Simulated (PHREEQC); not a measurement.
Part of a PHREEQC output (ion-association model, wateq4f.dat) (species under 1e-09 mol/kgw left out):

```
Initial solution 1.

-----------------------------Solution composition------------------------------

	Elements           Molality       Moles

	Na                1.810e-01   1.810e-01
	P                 1.100e-01   1.100e-01
	S(6)              7.300e-03   7.300e-03
	Zn                7.300e-03   7.300e-03

----------------------------Description of solution----------------------------

                                       pH  =   6.997      Charge balance
                                       pe  =   4.000
                        Activity of water  =   0.995
                 Ionic strength (mol/kgw)  =   2.641e-01
                       Mass of water (kg)  =   1.000e+00
                 Total alkalinity (eq/kg)  =   7.100e-02
                       Temperature (°C)  =  25.00
                  Electrical balance (eq)  =   6.632e-14
 Percent error, 100*(Cat-|An|)/(Cat+|An|)  =   0.00
                               Iterations  =   7
                                  Total H  = 1.111615e+02
                                  Total O  = 5.597545e+01

----------------------------Distribution of species----------------------------

                                               Log       Log       Log    mole V
   Species          Molality    Activity  Molality  Activity     Gamma  cm³/mol

   OH-             1.446e-07   9.893e-08    -6.840    -7.005    -0.165     (0)
   H+              1.279e-07   1.007e-07    -6.893    -6.997    -0.104      0.00
   H2O             5.551e+01   9.949e-01     1.744    -0.002     0.000     18.07
Na            1.810e-01
   Na+             1.738e-01   1.269e-01    -0.760    -0.897    -0.137     (0)
   NaHPO4-         5.956e-03   4.343e-03    -2.225    -2.362    -0.137     (0)
   NaSO4-          1.238e-03   9.027e-04    -2.907    -3.044    -0.137     (0)
P             1.100e-01
   HPO4-2          6.501e-02   1.756e-02    -1.187    -1.756    -0.569     (0)
   H2PO4-          3.903e-02   2.847e-02    -1.409    -1.546    -0.137     (0)
   NaHPO4-         5.956e-03   4.343e-03    -2.225    -2.362    -0.137     (0)
   PO4-3           1.495e-06   7.861e-08    -5.825    -7.104    -1.279     (0)
   H3PO4           3.970e-07   4.219e-07    -6.401    -6.375     0.026     (0)
S(6)          7.300e-03
   SO4-2           5.386e-03   1.419e-03    -2.269    -2.848    -0.579     (0)
   NaSO4-          1.238e-03   9.027e-04    -2.907    -3.044    -0.137     (0)
   ZnSO4           6.245e-04   6.637e-04    -3.204    -3.178     0.026     (0)
   Zn(SO4)2-2      2.600e-05   7.658e-06    -4.585    -5.116    -0.531     (0)
   HSO4-           1.958e-08   1.389e-08    -7.708    -7.857    -0.149     (0)
Zn            7.300e-03
   Zn+2            6.618e-03   1.995e-03    -2.179    -2.700    -0.521     (0)
   ZnSO4           6.245e-04   6.637e-04    -3.204    -3.178     0.026     (0)
   ZnOH+           2.934e-05   2.161e-05    -4.533    -4.665    -0.133     (0)
   Zn(SO4)2-2      2.600e-05   7.658e-06    -4.585    -5.116    -0.531     (0)
   Zn(OH)2         2.308e-06   2.453e-06    -5.637    -5.610     0.026     (0)

------------------------------Saturation indices-------------------------------

  Phase               SI** log IAP   log K(298 K,   1 atm)

  Bianchite        -3.80     -5.56   -1.76  ZnSO4:6H2O
  Goslarite        -3.60     -5.56   -1.96  ZnSO4:7H2O
  H2(g)           -21.99    -25.14   -3.15  H2
  H2O(g)           -1.51     -0.00    1.51  H2O
  Mirabilite       -3.55     -4.66   -1.11  Na2SO4:10H2O
  O2(g)           -39.20    -42.10   -2.89  O2
  Thenardite       -4.46     -4.64   -0.18  Na2SO4
  Zincite(c)        0.15     11.29   11.14  ZnO
  Zincosite        -8.56     -5.55    3.01  ZnSO4
  Zn(OH)2-a        -1.16     11.29   12.45  Zn(OH)2
  Zn(OH)2-b        -0.46     11.29   11.75  Zn(OH)2
  Zn(OH)2-c        -0.91     11.29   12.20  Zn(OH)2
  Zn(OH)2-e        -0.21     11.29   11.50  Zn(OH)2
  Zn(OH)2-g        -0.42     11.29   11.71  Zn(OH)2
  Zn2(OH)2SO4      -1.76      5.74    7.50  Zn2(OH)2SO4
  Zn3(PO4)2:4w      9.72    -22.32  -32.04  Zn3(PO4)2:4H2O
  Zn3O(SO4)2      -18.82      0.20   19.02  ZnO:2ZnSO4
  Zn4(OH)6SO4      -0.08     28.32   28.40  Zn4(OH)6SO4
  ZnMetal         -36.46    -10.70   25.76  Zn
  ZnO(a)           -0.02     11.29   11.31  ZnO
  ZnSO4:H2O        -4.98     -5.55   -0.57  ZnSO4:H2O

**For a gas, SI = log10(fugacity). Fugacity = pressure * phi / 1 atm.
  For ideal gases, phi = 1.
```

Problem. What share of the P does its main species hold, and what mean charge does dissolved P carry?

Solution. HPO4-2 holds 59 % of the P; over all its species the charge per P is -1.59.

Precipitation was switched off in this run. Examples of supersaturated solids here: Zn3(PO4)2:4w, Zincite(c) (slow to form). Others may be too. H3PO4, which wateq4f.dat lacks, is added to it with the constant of phreeqc.dat. The database has no phosphate complexes of Zn. Rows of some solids may be left out of the saturation table. The pe isn't typed and stays at its default of 4, so the indices of metals, sulfur and redox gases mean little.
